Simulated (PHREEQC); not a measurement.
## Acid mine or pickling water (model solution)

Model water analysis in mmol/kgw, 87 °C, pH 3.28, pe 12.1:

```
constituent  mmol/kgw
-----------  --------
Na               5.36
K               0.396
Ca                0.4
Mg              0.686
Cl               2.62
S(6)             3.24
N(5)           0.0439
Ba            0.00292
Cu(2)           0.131
```

Valence states are taken as typed.

Model: ion-association model, phreeqc.dat, run in PHREEQC.

No solid was allowed to form.

Problem. Estimate the ionic strength.

Solution. ionic strength 0.0110 mol/kgw.

Problem. In which forms is Ca present?

Solution. Ca+2 81 %, CaSO4 19 % of the Ca.

Examples of supersaturated solids here: Barite. Others may be too. Away from 25 °C the constants follow the database's enthalpies or fits; those with neither stay at their 25 °C values.
